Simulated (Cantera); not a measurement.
## Stirred combustor or abatement burner

A perfectly stirred reactor is fed with 4.79 % C2H6, 20.0 % O2, 75.2 % N2, equivalence ratio 0.84, at 1000000 Pa; it is adiabatic with a 725 K inlet, and is followed from long to short residence time, starting on the burning branch (τ in s: 0.19, 0.061, 0.019, 0.0063, 0.002, 0.00065, 0.00021, 6.7e-05, 2.1e-05).

Computed with Cantera and GRI-Mech 3.0 (53 species, 325 reactions).

| τ (s) | T (K) | x C2H6 | x O2 | x CH2CO | x CH2 | x CH2O | x H2O |
|---|---|---|---|---|---|---|---|
| 0.19 | 2388 | 1.11e-8 | 0.0290 | 6.57e-9 | 3.90e-9 | 2.01e-8 | 0.137 |
| 0.061 | 2389 | 3.43e-8 | 0.0294 | 2.05e-8 | 1.21e-8 | 6.21e-8 | 0.137 |
| 0.019 | 2391 | 1.08e-7 | 0.0302 | 6.61e-8 | 3.84e-8 | 1.95e-7 | 0.137 |
| 0.0063 | 2391 | 3.19e-7 | 0.0311 | 2.02e-7 | 1.13e-7 | 5.64e-7 | 0.137 |
| 0.0020 | 2386 | 9.73e-7 | 0.0321 | 6.59e-7 | 3.32e-7 | 1.61e-6 | 0.136 |
| 0.00065 | 2367 | 2.85e-6 | 0.0333 | 2.16e-6 | 8.80e-7 | 4.04e-6 | 0.135 |
| 0.00021 | 2327 | 8.10e-6 | 0.0353 | 7.06e-6 | 2.11e-6 | 9.27e-6 | 0.133 |
| 6.7e-5 | 2261 | 2.29e-5 | 0.0387 | 2.16e-5 | 4.81e-6 | 2.19e-5 | 0.130 |
| 2.1e-5 | 2160 | 7.13e-5 | 0.0447 | 6.26e-5 | 1.12e-5 | 6.04e-5 | 0.126 |
x: mole fraction; the columns are a selection and need not sum to one.
